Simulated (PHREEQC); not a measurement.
Part of a PHREEQC output (ion-association model, phreeqc.dat) (species under 1e-09 mol/kgw left out):

```
Initial solution 1.

-----------------------------Solution composition------------------------------

	Elements           Molality       Moles

	Cl                3.800e-06   3.800e-06
	Fe(2)             1.900e-06   1.900e-06
	N(-3)             1.100e-03   1.100e-03
	S(-2)             1.100e-03   1.100e-03

----------------------------Description of solution----------------------------

                                       pH  =   8.088      Charge balance
                                       pe  =   4.000
    Specific Conductance (µS/cm,  25°C)  = 140
                        Density (g/cm³)  =   0.99706
                               Volume (L)  =   1.00301
                        Activity of water  =   1.000
                 Ionic strength (mol/kgw)  =   1.031e-03
                       Mass of water (kg)  =   1.000e+00
                 Total alkalinity (eq/kg)  =   1.100e-03
                       Temperature (°C)  =  25.00
                  Electrical balance (eq)  =   1.069e-18
 Percent error, 100*(Cat-|An|)/(Cat+|An|)  =   0.00
                               Iterations  =   8
                                  Total H  = 1.110179e+02
                                  Total O  = 5.550622e+01

----------------------------Distribution of species----------------------------

                                               Log       Log       Log    mole V
   Species          Molality    Activity  Molality  Activity     Gamma  cm³/mol

   OH-             1.285e-06   1.239e-06    -5.891    -5.907    -0.016     -4.11
   H+              8.454e-09   8.168e-09    -8.073    -8.088    -0.015      0.00
   H2O             5.551e+01   1.000e+00     1.744    -0.000     0.000     18.07
Cl            3.800e-06
   Cl-             3.800e-06   3.665e-06    -5.420    -5.436    -0.016     18.08
Fe(2)         1.900e-06
   Fe(HS)2         1.707e-06   1.707e-06    -5.768    -5.768     0.000     (0)
   Fe(HS)3-        1.906e-07   1.838e-07    -6.720    -6.736    -0.016     (0)
   Fe+2            2.258e-09   1.959e-09    -8.646    -8.708    -0.062    -22.13
N(-3)         1.100e-03
   NH4+            1.031e-03   9.935e-04    -2.987    -3.003    -0.016     17.96
   NH3             6.930e-05   6.932e-05    -4.159    -4.159     0.000     24.42
S(-2)         1.100e-03
   HS-             1.025e-03   9.888e-04    -2.989    -3.005    -0.016     20.60
   H2S             7.060e-05   7.061e-05    -4.151    -4.151     0.000     37.16
   Fe(HS)2         1.707e-06   1.707e-06    -5.768    -5.768     0.000     (0)
   Fe(HS)3-        1.906e-07   1.838e-07    -6.720    -6.736    -0.016     (0)
   S-2             1.687e-08   1.462e-08    -7.773    -7.835    -0.062     (0)

------------------------------Saturation indices-------------------------------

  Phase               SI** log IAP   log K(298 K,   1 atm)

  FeS(ppt)          0.29     -3.62   -3.92  FeS
  H2(g)           -24.22    -27.33   -3.10  H2
  H2O(g)           -1.50     -0.00    1.50  H2O
  H2S(g)           -3.10    -11.09   -7.99  H2S
  Mackinawite       1.02     -3.62   -4.65  FeS
  NH3(g)           -5.96     -4.16    1.80  NH3
  O2(g)           -34.84    -37.73   -2.89  O2
  Pyrite           27.94      9.46  -18.48  FeS2
  Sulfur           15.14     20.02    4.88  S

**For a gas, SI = log10(fugacity). Fugacity = pressure * phi / 1 atm.
  For ideal gases, phi = 1.
```

Question: What share of the N does its main species hold, and what mean charge does dissolved N carry?

Answer: NH4+ holds 94 % of the N; over all its species the charge per N is 0.94.

No solid was allowed to form. Examples of supersaturated solids here: Mackinawite, FeS(ppt). Others may be too. Complexes and solids missing from the database can't appear. Rows of some solids may be left out of the saturation table. The pe isn't typed and stays at its default of 4, so the indices of metals, sulfur and redox gases mean little.
